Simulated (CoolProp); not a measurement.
The fluid at 298.15 K and 2.78 MPa is throttled through a valve to 1.07 MPa with no heat exchange. The same conditions are run with several fluids, on thermodynamics alone (safety and materials aside).

The numbers come from the reference Helmholtz-energy equation of state of each fluid (methane: Setzmann 1991; CHF3 (R23): Penoncello 2003; CF4 (R14): Platzer 1990; hydrogen chloride: Thol 2018; fluorine: de Reuck 1990) in CoolProp. The equations of Platzer and Polt are older, rougher fits.

Question: Rank methane, CHF3 (R23), CF4 (R14), hydrogen chloride, fluorine by temperature change (K), highest first.

Answer: fluorine (-3.2), methane (-7.5), CF4 (R14) (-9.7), CHF3 (R23) (-25.9), hydrogen chloride (-28.7)

| fluid | final density (kg/m³) |
|---|---|
| methane | 7.25 |
| CHF3 (R23) | 37.7 |
| CF4 (R14) | 41.1 |
| hydrogen chloride | 19.2 |
| fluorine | 16.7 |
